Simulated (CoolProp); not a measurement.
A single-stage vapour-compression cycle with the fluid: evaporating at 231.15 K (dew point), condensing at 266.15 K (bubble point), superheat 8 K, subcooling 2 K, compressor efficiency 0.75, no pressure losses. The same conditions are run with several fluids, on thermodynamics alone (safety and materials aside).

The numbers come from the reference Helmholtz-energy equation of state of each fluid (R404A: Lemmon 2003; R236FA: Pan 2012; C2F6 (R116): Lemmon 2006; 1-butene: Lemmon 2005; CHF3 (R23): Penoncello 2003; R124: de Vries 1995) in CoolProp. Blends and air are pseudo-pure fits.

```csv
fluid,cooling COP,pressure ratio,discharge temperature (K),refrigerating effect (kJ/kg),volumetric capacity (kJ/m³)
R404A,4.18,4.07,292.8,161,990
R236FA,4.37,6.18,284.8,146,146
C2F6 (R116),3.63,3.04,277.7,67.1,2660
1-butene,4.45,5.03,299.2,365,204
CHF3 (R23),3.88,3.13,308.8,160,4200
R124,4.41,5.25,291.5,150,247
```
